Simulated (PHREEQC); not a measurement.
PHREEQC input (Pitzer model, pitzer.dat):

```
SOLUTION 1
  temp 25
  units mol/kgw
  pH 7 charge
  S(6) 0.054
  Cl 0.00026
  Mg 0.00013
END
```

Output (species under 1e-12 mol/kgw left out):

```
Initial solution 1.

-----------------------------Solution composition------------------------------

	Elements           Molality       Moles

	Cl                2.600e-04   2.600e-04
	Mg                1.300e-04   1.300e-04
	S(6)              5.400e-02   5.400e-02

----------------------------Description of solution----------------------------

                                       pH  =   1.248      Charge balance
                                       pe  =   4.000
    Specific Conductance (µS/cm,  25°C)  = 24605
                        Density (g/cm³)  =   1.00059
                               Volume (L)  =   1.00472
                        Activity of water  =   0.998
                 Ionic strength (mol/kgw)  =   8.977e-02
                       Mass of water (kg)  =   1.000e+00
                 Total alkalinity (eq/kg)  =  -1.080e-01
                       Temperature (°C)  =  25.00
                  Electrical balance (eq)  =  -2.736e-12
 Percent error, 100*(Cat-|An|)/(Cat+|An|)  =  -0.00
                               Iterations  =  16
                         Gamma iterations  =   4
                      Osmotic coefficient  =   0.89663
                         Density of water  =   0.99704
                                  Total H  = 1.111204e+02
                                  Total O  = 5.572222e+01

----------------------------Distribution of species----------------------------

                                                    MacInnes  MacInnes
                                MacInnes       Log       Log       Log    mole V
   Species          Molality    Activity  Molality  Activity     Gamma  cm³/mol

   H+              7.169e-02   5.656e-02    -1.145    -1.248    -0.103      0.00
   H2O             5.551e+01   9.980e-01     1.744    -0.001     0.000     18.07
Cl            2.600e-04
   Cl-             2.600e-04   2.016e-04    -3.585    -3.695    -0.110     18.32
Mg            1.300e-04
   Mg+2            1.300e-04   4.239e-05    -3.886    -4.373    -0.487    -21.17
S(6)          5.400e-02
   HSO4-           3.631e-02   2.899e-02    -1.440    -1.538    -0.098     40.52
   SO4-2           1.769e-02   5.380e-03    -1.752    -2.269    -0.517     15.75

------------------------------Saturation indices-------------------------------

  Phase               SI** log IAP   log K(298 K,   1 atm)

  Bischofite      -16.36    -11.77    4.59  MgCl2:6H2O
  Brucite         -18.99    -29.87  -10.88  Mg(OH)2
  Epsomite         -4.80     -6.65   -1.85  MgSO4:7H2O
  H2O(g)           -1.50     -0.00    1.50  H2O
  Hexahydrite      -5.08     -6.65   -1.57  MgSO4:6H2O
  Kieserite        -6.38     -6.64   -0.27  MgSO4:H2O
  Leonhardite      -5.76     -6.65   -0.89  MgSO4:4H2O
  MgCl2_2H2O      -26.32    -11.77   14.56  MgCl2:2H2O
  MgCl2_4H2O      -18.75    -11.77    6.98  MgCl2:4H2O
  Pentahydrite     -5.36     -6.65   -1.28  MgSO4:5H2O

**For a gas, SI = log10(fugacity). Fugacity = pressure * phi / 1 atm.
  For ideal gases, phi = 1.
```

This is a speciation only: nothing precipitates in the calculation. Rows of some solids may be left out of the saturation table. The pe isn't typed and stays at its default of 4, so the indices of metals, sulfur and redox gases mean little.
